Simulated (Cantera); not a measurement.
## Silicon carbide growth: SiF4 + C2H4 + H2

Input: 1 mol SiF4, a varied amount of C2H4, 220 mol H2, equilibrated at 1.00 bar.

These are equilibrium values from Cantera (NASA tables, ideal gas, pure condensed phases), not measurements of a reactor. Candidate condensed phases: C, C6H6, C7H8, C8H18, Si, SiC; 113 gas species. The tables' values for SiF2, SiF3 are old estimates. The numbers say what is thermodynamically allowed, not how fast it happens.

Question: Map the stable condensed phases over T = 725, 825, 925, 1025, 1125, 1225, 1325, 1425, 1525, 1625, 1725, 1825, 1925, 2025 °C and n(C2H4) in mol = 0.08, 0.11, 0.13, 0.16, 0.18, 0.21, 0.23, 0.26, 0.28, 0.31, 0.33, 0.36.

Answer: 
```
T in °C \ n(C2H4) in mol
         0.08 0.11 0.13 0.16 0.18 0.21 0.23 0.26 0.28 0.31 0.33 0.36
   2025     A    A    A    A    A    A    A    A    A    A    A    A
   1925     A    A    A    A    A    A    A    A    A    A    A    A
   1825     A    A    A    A    A    A    A    A    A    A    A    A
   1725     A    A    A    A    A    A    A    A    A    A    A    A
   1625     A    A    A    A    A    A    A    A    A    A    A    A
   1525     A    A    A    A    A    A    A    A    A    A    A    B
   1425     A    A    A    A    A    A    A    A    A    B    B    B
   1325     A    A    A    A    A    A    A    A    A    B    B    B
   1225     A    A    A    A    A    A    A    A    A    A    A    B
   1125     C    A    A    A    A    A    A    A    A    A    A    A
   1025     C    C    C    C    C    C    C    C    C    C    C    C
    925     C    C    C    C    C    C    C    C    C    C    C    C
    825     C    C    C    C    C    C    C    C    C    C    C    C
    725     C    C    C    C    C    C    C    C    C    C    C    C
```
A: SiC; B: C + SiC; C: gas only.
